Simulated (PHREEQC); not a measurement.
Part of a PHREEQC output (ion-association model, phreeqc.dat) (species under 1e-09 mol/kgw left out):

```
Initial solution 1.

-----------------------------Solution composition------------------------------

	Elements           Molality       Moles

	K                 3.000e-04   3.000e-04
	N(5)              3.030e-02   3.030e-02
	Pb                1.500e-02   1.500e-02

----------------------------Description of solution----------------------------

                                       pH  =   4.858      Charge balance
                                       pe  =   4.000
    Specific Conductance (µS/cm,  25°C)  = 3151
                        Density (g/cm³)  =   1.00139
                               Volume (L)  =   1.00361
                        Activity of water  =   0.999
                 Ionic strength (mol/kgw)  =   4.039e-02
                       Mass of water (kg)  =   1.000e+00
                 Total alkalinity (eq/kg)  =  -7.730e-15
                       Temperature (°C)  =  25.00
                  Electrical balance (eq)  =  -6.611e-14
 Percent error, 100*(Cat-|An|)/(Cat+|An|)  =  -0.00
                               Iterations  =   8
                                  Total H  = 1.110125e+02
                                  Total O  = 5.559713e+01

----------------------------Distribution of species----------------------------

                                               Log       Log       Log    mole V
   Species          Molality    Activity  Molality  Activity     Gamma  cm³/mol

   H+              1.609e-05   1.388e-05    -4.793    -4.858    -0.064      0.00
   H2O             5.551e+01   9.993e-01     1.744    -0.000     0.000     18.07
K             3.000e-04
   K+              3.000e-04   2.480e-04    -3.523    -3.606    -0.083      9.15
N(5)          3.030e-02
   NO3-            2.785e-02   2.287e-02    -1.555    -1.641    -0.086     29.65
   PbNO3+          2.452e-03   2.043e-03    -2.610    -2.690    -0.079     (0)
Pb            1.500e-02
   Pb+2            1.253e-02   6.041e-03    -1.902    -2.219    -0.317    -15.07
   PbNO3+          2.452e-03   2.043e-03    -2.610    -2.690    -0.079     (0)
   PbOH+           1.018e-05   8.481e-06    -4.992    -5.072    -0.079     (0)
   Pb2OH+3         5.917e-06   1.147e-06    -5.228    -5.940    -0.713     (0)

------------------------------Saturation indices-------------------------------

  Phase               SI** log IAP   log K(298 K,   1 atm)

  H2(g)           -17.76    -20.87   -3.10  H2
  H2O(g)           -1.50     -0.00    1.50  H2O
  O2(g)           -47.76    -50.65   -2.89  O2
  Pb(OH)2          -0.65      7.50    8.15  Pb(OH)2

**For a gas, SI = log10(fugacity). Fugacity = pressure * phi / 1 atm.
  For ideal gases, phi = 1.
```

Task: What share of the Pb does its main species hold, and what mean charge does dissolved Pb carry?

Result: Pb+2 holds 84 % of the Pb; over all its species the charge per Pb is 1.84.

No solid was allowed to form. Rows of some solids may be left out of the saturation table. The pe isn't typed and stays at its default of 4, so the indices of metals, sulfur and redox gases mean little. The printed conductance leaves out ions that have no diffusion coefficient in the database.
